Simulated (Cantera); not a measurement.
An isothermal, constant-pressure homogeneous reactor starts with C2H4 : O2 : N2 = 0.0028 : 0.0037 : 1 (molar parts), equivalence ratio 2.3, at 1523 K and 8.88 atm. Integrator tolerance rtol = 1e-08.

Cantera simulation using GRI-Mech 3.0 (53 species, 325 reactions); the numbers are that mechanism's predictions, not measurements. GRI-Mech 3.0 was tuned for natural gas; its chemistry of ethylene as a main component is partial and can be far from experiment.

Problem. What does this change do: temperature 1523 to 1098 K?

Solution. 
```
quantity                                              before                                      after
-----------------  -----------------------------------------  -----------------------------------------
x(C2H4) at 6.00 s     2.93e-6 (gas-phase equilibrium <1e-12)    0.000270 (gas-phase equilibrium <1e-12)
x(O2) at 6.00 s        <1e-12 (gas-phase equilibrium <1e-12)     5.69e-7 (gas-phase equilibrium <1e-12)
x(CO2) at 6.00 s   0.000951 (gas-phase equilibrium 0.000539)  0.000421 (gas-phase equilibrium 0.000888)
x(HO2) at 6.00 s       <1e-12 (gas-phase equilibrium <1e-12)    4.51e-11 (gas-phase equilibrium <1e-12)
x(CH3) at 6.00 s      4.56e-7 (gas-phase equilibrium <1e-12)     8.86e-9 (gas-phase equilibrium <1e-12)
```

Problem. What does this change do: C2H4 0.0028 to 0.00079 parts?

Solution. 
```json
[
 {"quantity": "x(C2H4) at 6.00 s", "before": "2.93e-6 (gas-phase equilibrium <1e-12)", "after": "<1e-12 (gas-phase equilibrium <1e-12)"},
 {"quantity": "x(O2) at 6.00 s", "before": "<1e-12 (gas-phase equilibrium <1e-12)", "after": "0.00132 (gas-phase equilibrium 0.00126)"},
 {"quantity": "x(CO2) at 6.00 s", "before": "0.000951 (gas-phase equilibrium 0.000539)", "after": "0.00157 (gas-phase equilibrium 0.00157)"},
 {"quantity": "x(HO2) at 6.00 s", "before": "<1e-12 (gas-phase equilibrium <1e-12)", "after": "1.11e-9 (gas-phase equilibrium 1.07e-9)"},
 {"quantity": "x(CH3) at 6.00 s", "before": "4.56e-7 (gas-phase equilibrium <1e-12)", "after": "<1e-12 (gas-phase equilibrium <1e-12)"}
]
```

Problem. What does this change do: O2 0.0037 to 0.016 parts?

Solution. 
```csv
quantity,before,after
x(C2H4) at 6.00 s,2.93e-6 (gas-phase equilibrium <1e-12),<1e-12 (gas-phase equilibrium <1e-12)
x(O2) at 6.00 s,<1e-12 (gas-phase equilibrium <1e-12),0.00746 (gas-phase equilibrium 0.00731)
x(CO2) at 6.00 s,0.000951 (gas-phase equilibrium 0.000539),0.00550 (gas-phase equilibrium 0.00550)
x(HO2) at 6.00 s,<1e-12 (gas-phase equilibrium <1e-12),7.57e-9 (gas-phase equilibrium 7.47e-9)
x(CH3) at 6.00 s,4.56e-7 (gas-phase equilibrium <1e-12),<1e-12 (gas-phase equilibrium <1e-12)
```
